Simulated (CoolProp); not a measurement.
CHF3 (R23) at 363.75 K and 17.4 MPa is throttled through a valve to 9.31 MPa with no heat exchange. Each further row changes one setting.

Model: reference Helmholtz-energy equation of state, Penoncello 2003, in CoolProp.

```
case                      temperature change (K)                       final phase  final density (kg/m³)
------------------------  ----------------------  --------------------------------  ---------------------
as stated                                  -23.5                     supercritical                    480
outlet pressure 2.79 MPa                   -86.4  two-phase, vapour fraction 0.986                    139
outlet pressure 12.1 MPa                   -12.3                     supercritical                    575
```
